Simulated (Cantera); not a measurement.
**Reactions in the system Cr-H-N-O**

Standard-state values (1 bar) from the NASA 1993 polynomials, evaluated with Cantera. Values are per mole of reaction as written; species without (g) are pure solids or liquids, kept so even where they would boil at 1 bar.

9 H2(g) + 4 Cr + 6 NO(g) = 2 Cr2O3 + 6 NH3(g)

| T (K) | ΔH° (kJ) | ΔS° (J/K) | ΔG° (kJ) | log10 K |
|---|---|---|---|---|
| 300 | -3093.6 | -1219.3 | -2727.8 | 474.94 |
| 1298 | -3129.1 | -1288.4 | -1456.7 | 58.62 |
| 1323 | -3129.3 | -1288.5 | -1424.5 | 56.24 |
| 1348 | -3129.4 | -1288.7 | -1392.3 | 53.95 |
| 1373 | -3129.7 | -1288.8 | -1360.1 | 51.74 |
| 1398 | -3129.9 | -1289.0 | -1327.8 | 49.61 |
| 1423 | -3130.1 | -1289.2 | -1295.6 | 47.56 |
| 1448 | -3130.3 | -1289.3 | -1263.4 | 45.57 |
| 1473 | -3130.6 | -1289.5 | -1231.2 | 43.66 |
| 1498 | -3130.8 | -1289.7 | -1198.9 | 41.80 |
| 1523 | -3131.1 | -1289.8 | -1166.7 | 40.01 |
| 1548 | -3131.4 | -1290.0 | -1134.4 | 38.28 |

5 CrO3(g) + 3 CrN = 3 NO(g) + 4 Cr2O3

```tsv
T (K)	ΔH° (kJ)	ΔS° (J/K)	ΔG° (kJ)	log10 K
300	-2450.0	-490.3	-2302.9	400.97
1298	-2386.1	-388.2	-1882.2	75.74
1323	-2384.6	-387.1	-1872.5	73.93
1348	-2383.1	-386.0	-1862.8	72.18
1373	-2381.6	-384.8	-1853.2	70.50
1398	-2380.0	-383.7	-1843.6	68.88
1423	-2378.5	-382.7	-1834.0	67.32
1448	-2377.0	-381.6	-1824.4	65.81
1473	-2375.4	-380.5	-1814.9	64.36
1498	-2373.8	-379.5	-1805.4	62.95
1523	-2372.3	-378.4	-1795.9	61.59
1548	-2370.7	-377.4	-1786.5	60.28
```
